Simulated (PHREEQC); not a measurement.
Part of a PHREEQC output (ion-association model, wateq4f.dat) (species under 1e-09 mol/kgw left out):

```
Initial solution 1.

-----------------------------Solution composition------------------------------

	Elements           Molality       Moles

	C(4)              1.351e-05   1.351e-05  Equilibrium with CO2(g)
	F                 2.803e-01   2.803e-01
	Na                2.900e-04   2.900e-04
	S(6)              8.200e-04   8.200e-04

----------------------------Description of solution----------------------------

                                       pH  =   1.885      Charge balance
                                       pe  =   4.000
                        Activity of water  =   0.996
                 Ionic strength (mol/kgw)  =   1.521e-02
                       Mass of water (kg)  =   1.000e+00
                 Total alkalinity (eq/kg)  =  -2.816e-01
                       Total CO2 (mol/kg)  =   1.351e-05
                       Temperature (°C)  =  25.00
                  Electrical balance (eq)  =  -3.211e-15
 Percent error, 100*(Cat-|An|)/(Cat+|An|)  =  -0.00
                               Iterations  =  16
                                  Total H  = 1.112941e+02
                                  Total O  = 5.550952e+01

----------------------------Distribution of species----------------------------

                                               Log       Log       Log    mole V
   Species          Molality    Activity  Molality  Activity     Gamma  cm³/mol

   H+              1.448e-02   1.302e-02    -1.839    -1.885    -0.046      0.00
   H2O             5.551e+01   9.960e-01     1.744    -0.002     0.000     18.07
C(4)          1.351e-05
   CO2             1.351e-05   1.355e-05    -4.869    -4.868     0.002     (0)
F             2.803e-01
   HF              1.477e-01   1.482e-01    -0.831    -0.829     0.002     (0)
   H2F2            5.707e-02   5.727e-02    -1.244    -1.242     0.002     (0)
   F-              8.616e-03   7.589e-03    -2.065    -2.120    -0.055     (0)
   HF2-            4.901e-03   4.317e-03    -2.310    -2.365    -0.055     (0)
   NaF             1.111e-06   1.115e-06    -5.954    -5.953     0.002     (0)
Na            2.900e-04
   Na+             2.885e-04   2.554e-04    -3.540    -3.593    -0.053     (0)
   NaF             1.111e-06   1.115e-06    -5.954    -5.953     0.002     (0)
   NaSO4-          3.870e-07   3.437e-07    -6.412    -6.464    -0.052     (0)
S(6)          8.200e-04
   SO4-2           4.353e-04   2.685e-04    -3.361    -3.571    -0.210     (0)
   HSO4-           3.843e-04   3.400e-04    -3.415    -3.468    -0.053     (0)
   NaSO4-          3.870e-07   3.437e-07    -6.412    -6.464    -0.052     (0)

------------------------------Saturation indices-------------------------------

  Phase               SI** log IAP   log K(298 K,   1 atm)

  CO2(g)           -3.40     -4.87   -1.47  CO2
  H2(g)           -11.77    -14.92   -3.15  H2
  H2O(g)           -1.51     -0.00    1.51  H2O
  Mirabilite       -9.66    -10.77   -1.11  Na2SO4:10H2O
  Nahcolite       -12.38    -12.93   -0.55  NaHCO3
  Natron          -23.67    -24.98   -1.31  Na2CO3:10H2O
  O2(g)           -59.65    -62.54   -2.89  O2
  Thenardite      -10.58    -10.76   -0.18  Na2SO4
  Thermonatrite   -25.09    -24.97    0.12  Na2CO3:H2O
  Trona           -37.10    -37.90   -0.80  NaHCO3:Na2CO3:2H2O

**For a gas, SI = log10(fugacity). Fugacity = pressure * phi / 1 atm.
  For ideal gases, phi = 1.
```

Question: What share of the F does its main species hold, and what mean charge does dissolved F carry?

Answer: HF holds 53 % of the F; over all its species the charge per F is -0.05.

This is a speciation only: nothing precipitates in the calculation. wateq4f.dat counts part of the HF as a dimer, H2F2, which phreeqc.dat doesn't know; its constant is uncertain. Rows of some solids may be left out of the saturation table. The pe isn't typed and stays at its default of 4, so the indices of metals, sulfur and redox gases mean little.
